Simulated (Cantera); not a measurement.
Input (Python, Cantera) and output of one run.

```python
import numpy as np
import cantera as ct

gas_names = [...]  # 91 gases of nasa_gas.yaml made of C, Cl, H
cond_names = """
    C(gr) C6H6(L) C7H8(L) C8H18(L),n-octa
""".split()


# ... load() reads the species with a 1 bar reference pressure and builds the phases ...
atoms = {
    'CCl4': {'C': 1, 'CL': 4},
    'H2': {'H': 2},
}
top_T = {'C(gr)': 4500}  # K; cautious upper limits of use, not melting points


# ... equilibrate(T, P, feed) seeds the gas with the atoms and calls Mixture.equilibrate('TP', solver="vcs", rtol=1e-11, max_steps=5000) ...
results = []
feed = {'CCl4': 1, 'H2': 0.25}  # mol
P = 1333.22  # Pa
for T in [675, 875, 1075, 1275, 1475, 1675, 1875, 2075, 2275, 2475, 2675]:
    mix = equilibrate(T, P, feed)
    results.append((T, P, feed, dict(zip(mix.species_names, mix.species_moles))))
    x = sorted(zip(gas.X, gas.species_names), reverse=True)
    print(f"T = {T:g} K  P = {P:g} Pa  gas = {mix.phase_moles(0):.4g} mol")
    print("   x: " + "  ".join(f"{s} {v:.3e}" for v, s in x if v > 1e-05))
    print("   condensed (mol): " + ("  ".join(f"{mix.phase(i).name} {mix.phase_moles(i):.4g}"
          for i in range(1, mix.n_phases) if mix.phase_moles(i) > 1e-12) or "none"))
```

Result:

```
T = 675 K  P = 1333.22 Pa  gas = 2.227 mol
   x: CL2 7.651e-01  HCL 2.245e-01  CCL4 1.036e-02
   condensed (mol): C(gr) 0.9769
T = 875 K  P = 1333.22 Pa  gas = 2.25 mol
   x: CL2 7.771e-01  HCL 2.222e-01  CL 3.517e-04  CCL4 2.583e-04
   condensed (mol): C(gr) 0.9994
T = 1075 K  P = 1333.22 Pa  gas = 2.259 mol
   x: CL2 7.703e-01  HCL 2.213e-01  CL 8.390e-03  CCL4 2.563e-05
   condensed (mol): C(gr) 0.9999
T = 1275 K  P = 1333.22 Pa  gas = 2.334 mol
   x: CL2 7.135e-01  HCL 2.142e-01  CL 7.230e-02
   condensed (mol): C(gr) 1
T = 1475 K  P = 1333.22 Pa  gas = 2.653 mol
   x: CL2 5.077e-01  CL 3.038e-01  HCL 1.885e-01
   condensed (mol): C(gr) 1
T = 1675 K  P = 1333.22 Pa  gas = 3.334 mol
   x: CL 6.504e-01  CL2 1.996e-01  HCL 1.500e-01  C2CL2 1.096e-05
   condensed (mol): C(gr) 0.9999
T = 1875 K  P = 1333.22 Pa  gas = 3.824 mol
   x: CL 8.233e-01  HCL 1.307e-01  CL2 4.596e-02  C2CL2 1.287e-05
   condensed (mol): C(gr) 0.9999
T = 2075 K  P = 1333.22 Pa  gas = 3.959 mol
   x: CL 8.632e-01  HCL 1.262e-01  CL2 1.050e-02  H 5.744e-05  C2CL2 1.090e-05
   condensed (mol): C(gr) 0.9999
T = 2275 K  P = 1333.22 Pa  gas = 3.991 mol
   x: CL 8.718e-01  HCL 1.246e-01  CL2 2.920e-03  H 5.578e-04  H2 5.756e-05
   condensed (mol): C(gr) 0.9999
T = 2475 K  P = 1333.22 Pa  gas = 4.012 mol
   x: CL 8.747e-01  HCL 1.202e-01  H 3.695e-03  CL2 9.862e-04  H2 3.596e-04  C3 2.517e-05  C2HCL 1.286e-05
   condensed (mol): C(gr) 0.9994
T = 2675 K  P = 1333.22 Pa  gas = 4.074 mol
   x: CL 8.776e-01  HCL 1.035e-01  H 1.644e-02  H2 1.350e-03  C3 4.722e-04  CL2 3.914e-04  C 1.181e-04  C2 4.499e-05  C2H 3.590e-05  C2HCL 3.328e-05  C2H2,acetylene 2.907e-05  CCL 1.044e-05
   condensed (mol): C(gr) 0.9924
```

These are equilibrium values from Cantera (NASA tables, ideal gas, pure condensed phases), not measurements of a reactor. The tables' values for CCl are old estimates; treat these amounts as uncertain. Gases not in the tables: chlorinated aromatics.
